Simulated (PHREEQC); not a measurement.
Part of a PHREEQC output (ion-association model, phreeqc.dat) (species under 1e-09 mol/kgw left out):

```
Initial solution 1.

-----------------------------Solution composition------------------------------

	Elements           Molality       Moles

	K                 9.700e-02   9.700e-02
	Si                1.600e-03   1.600e-03

----------------------------Description of solution----------------------------

                                       pH  =  12.991      Charge balance
                                       pe  =   4.000
    Specific Conductance (µS/cm,  21°C)  = 19681
                        Density (g/cm³)  =   1.00300
                               Volume (L)  =   1.00255
                        Activity of water  =   0.997
                 Ionic strength (mol/kgw)  =   9.780e-02
                       Mass of water (kg)  =   1.000e+00
                 Total alkalinity (eq/kg)  =   9.700e-02
                       Temperature (°C)  =  21.00
                  Electrical balance (eq)  =  -4.007e-12
 Percent error, 100*(Cat-|An|)/(Cat+|An|)  =  -0.00
                               Iterations  =  11
                                  Total H  = 1.111110e+02
                                  Total O  = 5.560721e+01

----------------------------Distribution of species----------------------------

                                               Log       Log       Log    mole V
   Species          Molality    Activity  Molality  Activity     Gamma  cm³/mol

   OH-             9.460e-02   7.233e-02    -1.024    -1.141    -0.117     -3.92
   H2O             5.551e+01   9.967e-01     1.744    -0.001     0.000     18.05
K             9.700e-02
   K+              9.700e-02   7.441e-02    -1.013    -1.128    -0.115      9.10
Si            1.600e-03
   H2SiO4-2        8.025e-04   3.137e-04    -3.096    -3.503    -0.408     (0)
   H3SiO4-         7.970e-04   6.153e-04    -3.099    -3.211    -0.112     28.12
   H4SiO4          4.809e-07   4.919e-07    -6.318    -6.308     0.010     52.43

------------------------------Saturation indices-------------------------------

  Phase               SI** log IAP   log K(294 K,   1 atm)

  Chalcedony       -2.71     -6.31   -3.60  SiO2
  H2(g)           -34.02    -37.11   -3.09  H2
  H2O(g)           -1.61     -0.00    1.61  H2O
  O2(g)           -16.60    -19.46   -2.86  O2
  Quartz           -2.27     -6.31   -4.04  SiO2
  SiO2(a)          -3.56     -6.31   -2.75  SiO2

**For a gas, SI = log10(fugacity). Fugacity = pressure * phi / 1 atm.
  For ideal gases, phi = 1.
```

Problem. What share of the Si does its main species hold, and what mean charge does dissolved Si carry?

Solution. H2SiO4-2 holds 50 % of the Si; over all its species the charge per Si is -1.50.

Precipitation was switched off in this run. Species that the database lacks are ignored. Rows of some solids may be left out of the saturation table. The pe isn't typed and stays at its default of 4, so the indices of metals, sulfur and redox gases mean little.
